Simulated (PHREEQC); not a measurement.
# Spent oxide etchant

A solution holds 29 mmol/kgw NH4HF2, 4.5 mmol/kgw (NH4)2SiF6, 37 mmol/kgw H3BO3 and 0.36 mmol/kgw H2SO4, at 25 °C. Closed to the air; pH follows from the charge balance.

The numbers come from PHREEQC with the ion-association model, wateq4f.dat.

### Question
Give the saturation index SI = log(IAP/K) of Quartz (SiO2), SiO2(a) (SiO2), Chalcedony (SiO2), before anything precipitates. Which could form?

### Answer
Quartz +0.35; SiO2(a) -0.92; Chalcedony -0.08. Supersaturated: Quartz. (pH 4.38.)

SiF6-2 is the database's only silicon fluoride. Real BF4- forms and hydrolyses slowly; the run takes it at equilibrium.

A positive SI says that a solid can form, not how fast.
